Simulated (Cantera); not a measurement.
Mixture: 11.2 % C2H4, 18.7 % O2, 70.1 % N2, equivalence ratio 1.8, at 25.0 bar, adiabatic and at constant volume. Ignition delay is the time to a rise of 400 K.

Computed with Cantera and GRI-Mech 3.0 (53 species, 325 reactions). GRI-Mech 3.0 was tuned for natural gas; its chemistry of ethylene as a main component is partial and can be far from experiment. The pressure lies above the range GRI-Mech 3.0 was tuned for (to about 10 atm).

Problem. Predict: delay at 1100 K; delay at 1300 K; delay at 1500 K; delay at 1700 K; delay at 1900 K; apparent activation energy between 1700 and 1900 K.

Solution. 
| Item | Result |
|---|---|
| delay at 1100 K | 6.02 ms |
| delay at 1300 K | 0.110 ms |
| delay at 1500 K | 3.75 µs |
| delay at 1700 K | 0.813 µs |
| delay at 1900 K | 0.389 µs |
| apparent activation energy between 1700 and 1900 K | 99 kJ/mol |
